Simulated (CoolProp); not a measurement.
A simple Rankine cycle with 1-butene: condensing at 314.15 K, boiler at 1.2 MPa, turbine inlet 393.3 K, turbine efficiency 0.85, pump efficiency 0.6, no recuperator. Each further row changes one setting.

Values from CoolProp's reference Helmholtz-energy equation of state, Lemmon 2005. It is a short technical equation, of lower accuracy than the large ones.

| case | thermal efficiency (%) | net work (kJ/kg) | heat in (kJ/kg) | turbine exit temperature (K) | volume ratio over the turbine |
|---|---|---|---|---|---|
| as stated | 8.0 | 37.6 | 468 | … | 2.56 |
| turbine inlet 413.3 K | 8.0 | 40.6 | … | 383.9 | 2.54 |
| condensing temperature 306.15 K | 9.6 | … | 487 | 356.7 | 3.18 |
| boiler pressure 0.84 MPa | … | 24.7 | 479 | 375.5 | 1.77 |
| turbine efficiency 0.75 | 7.0 | 33.0 | 468 | 365.7 | 2.59 |

Task: What belongs in the gaps?

Result: 
- as stated, turbine exit temperature (K): 363.1
- turbine inlet 413.3 K, heat in (kJ/kg): 511
- condensing temperature 306.15 K, net work (kJ/kg): 46.7
- boiler pressure 0.84 MPa, thermal efficiency (%): 5.2
